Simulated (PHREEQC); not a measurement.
Model water analysis in mg/L, 30 °C, pH 3.13, pe 10.7: Na 2160; K 124; Ca 68.1; Mg 445; Cl 1240; S(6) as SO4 5090; Ba 2.75; Al 6.25; Pb 55; N(5) as NO3 2.55.

Valence states are taken as typed.

All values are PHREEQC results (ion-association model, phreeqc.dat), not measurements.

No solid was allowed to form.

### Question
Estimate the ionic strength.

### Answer
ionic strength 0.161 mol/kgw.

### Question
In which forms is Ca present?

### Answer
Ca+2 59 %, CaSO4 40 % of the Ca.

Saturation is exceeded, for instance for Barite, Anglesite; the values hold only as long as no solid forms.
